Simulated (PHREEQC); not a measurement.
Part of a PHREEQC output (ion-association model, wateq4f.dat) (species under 1e-09 mol/kgw left out):

```
Initial solution 1.

-----------------------------Solution composition------------------------------

	Elements           Molality       Moles

	Cl                3.554e-02   3.554e-02
	Na                2.000e-02   2.000e-02
	Ni                2.700e-04   2.700e-04
	S(6)              5.900e-02   5.900e-02
	Zn                5.900e-02   5.900e-02

----------------------------Description of solution----------------------------

                                       pH  =   2.170      Charge balance
                                       pe  =   4.000
                        Activity of water  =   0.997
                 Ionic strength (mol/kgw)  =   1.583e-01
                       Mass of water (kg)  =   1.000e+00
                 Total alkalinity (eq/kg)  =  -1.500e-02
                       Temperature (°C)  =  25.00
                  Electrical balance (eq)  =  -3.904e-12
 Percent error, 100*(Cat-|An|)/(Cat+|An|)  =  -0.00
                               Iterations  =  14
                                  Total H  = 1.110274e+02
                                  Total O  = 5.574222e+01

----------------------------Distribution of species----------------------------

                                               Log       Log       Log    mole V
   Species          Molality    Activity  Molality  Activity     Gamma  cm³/mol

   H+              8.374e-03   6.756e-03    -2.077    -2.170    -0.093      0.00
   H2O             5.551e+01   9.974e-01     1.744    -0.001     0.000     18.07
Cl            3.554e-02
   Cl-             3.440e-02   2.510e-02    -1.463    -1.600    -0.137     (0)
   ZnCl+           1.090e-03   8.019e-04    -2.963    -3.096    -0.133     (0)
   ZnCl2           2.032e-05   2.108e-05    -4.692    -4.676     0.016     (0)
   NiCl+           4.943e-06   3.742e-06    -5.306    -5.427    -0.121     (0)
   ZnCl3-          8.069e-07   5.937e-07    -6.093    -6.226    -0.133     (0)
   NiCl2           3.288e-07   3.410e-07    -6.483    -6.467     0.016     (0)
   ZnCl4-2         2.313e-08   7.469e-09    -7.636    -8.127    -0.491     (0)
   ZnOHCl          1.404e-09   1.456e-09    -8.853    -8.837     0.016     (0)
Na            2.000e-02
   Na+             1.928e-02   1.458e-02    -1.715    -1.836    -0.121     (0)
   NaSO4-          7.222e-04   5.492e-04    -3.141    -3.260    -0.119     (0)
Ni            2.700e-04
   Ni+2            1.808e-04   5.934e-05    -3.743    -4.227    -0.484     (0)
   NiSO4           8.386e-05   8.697e-05    -4.076    -4.061     0.016     (0)
   NiCl+           4.943e-06   3.742e-06    -5.306    -5.427    -0.121     (0)
   NiCl2           3.288e-07   3.410e-07    -6.483    -6.467     0.016     (0)
   Ni(SO4)2-2      1.069e-07   3.511e-08    -6.971    -7.455    -0.484     (0)
S(6)          5.900e-02
   SO4-2           2.362e-02   7.517e-03    -1.627    -2.124    -0.497     (0)
   ZnSO4           2.016e-02   2.091e-02    -1.695    -1.680     0.016     (0)
   HSO4-           6.626e-03   4.937e-03    -2.179    -2.307    -0.128     (0)
   Zn(SO4)2-2      3.892e-03   1.278e-03    -2.410    -2.894    -0.484     (0)
   NaSO4-          7.222e-04   5.492e-04    -3.141    -3.260    -0.119     (0)
   NiSO4           8.386e-05   8.697e-05    -4.076    -4.061     0.016     (0)
   Ni(SO4)2-2      1.069e-07   3.511e-08    -6.971    -7.455    -0.484     (0)
Zn            5.900e-02
   Zn+2            3.383e-02   1.187e-02    -1.471    -1.926    -0.455     (0)
   ZnSO4           2.016e-02   2.091e-02    -1.695    -1.680     0.016     (0)
   Zn(SO4)2-2      3.892e-03   1.278e-03    -2.410    -2.894    -0.484     (0)
   ZnCl+           1.090e-03   8.019e-04    -2.963    -3.096    -0.133     (0)
   ZnCl2           2.032e-05   2.108e-05    -4.692    -4.676     0.016     (0)
   ZnCl3-          8.069e-07   5.937e-07    -6.093    -6.226    -0.133     (0)
   ZnCl4-2         2.313e-08   7.469e-09    -7.636    -8.127    -0.491     (0)
   ZnOH+           2.538e-09   1.921e-09    -8.595    -8.716    -0.121     (0)
   ZnOHCl          1.404e-09   1.456e-09    -8.853    -8.837     0.016     (0)

------------------------------Saturation indices-------------------------------

  Phase               SI** log IAP   log K(298 K,   1 atm)

  Bianchite        -2.29     -4.06   -1.76  ZnSO4:6H2O
  Bunsenite       -12.34      0.11   12.45  NiO
  Goslarite        -2.10     -4.06   -1.96  ZnSO4:7H2O
  H2(g)           -12.34    -15.49   -3.15  H2
  H2O(g)           -1.51     -0.00    1.51  H2O
  Halite           -5.02     -3.44    1.58  NaCl
  Mirabilite       -4.69     -5.81   -1.11  Na2SO4:10H2O
  Morenosite       -4.00     -6.36   -2.36  NiSO4:7H2O
  Ni(OH)2         -10.69      0.11   10.80  Ni(OH)2
  Ni4(OH)6SO4     -38.02     -6.02   32.00  Ni4(OH)6SO4
  O2(g)           -58.51    -61.40   -2.89  O2
  Retgersite       -4.32     -6.36   -2.04  NiSO4:6H2O
  Thenardite       -5.62     -5.80   -0.18  Na2SO4
  Zincite(c)       -8.73      2.41   11.14  ZnO
  Zincosite        -7.06     -4.05    3.01  ZnSO4
  Zn(OH)2-a       -10.04      2.41   12.45  Zn(OH)2
  Zn(OH)2-b        -9.34      2.41   11.75  Zn(OH)2
  Zn(OH)2-c        -9.79      2.41   12.20  Zn(OH)2
  Zn(OH)2-e        -9.09      2.41   11.50  Zn(OH)2
  Zn(OH)2-g        -9.30      2.41   11.71  Zn(OH)2
  Zn2(OH)2SO4      -9.14     -1.64    7.50  Zn2(OH)2SO4
  Zn2(OH)3Cl      -14.14      1.06   15.20  Zn2(OH)3Cl
  Zn3O(SO4)2      -24.71     -5.69   19.02  ZnO:2ZnSO4
  Zn4(OH)6SO4     -25.21      3.19   28.40  Zn4(OH)6SO4
  Zn5(OH)8Cl2     -33.98      4.52   38.50  Zn5(OH)8Cl2
  ZnCl2           -12.16     -5.13    7.03  ZnCl2
  ZnMetal         -35.68     -9.93   25.76  Zn
  ZnO(a)           -8.90      2.41   11.31  ZnO
  ZnSO4:H2O        -3.48     -4.05   -0.57  ZnSO4:H2O

**For a gas, SI = log10(fugacity). Fugacity = pressure * phi / 1 atm.
  For ideal gases, phi = 1.
```

What share of the S does its main species hold, and what mean charge does dissolved S carry?

SO4-2 holds 40 % of the S; over all its species the charge per S is -1.06.

Precipitation was switched off in this run. Species that the database lacks are ignored. Rows of some solids may be left out of the saturation table. The pe isn't typed and stays at its default of 4, so the indices of metals, sulfur and redox gases mean little.
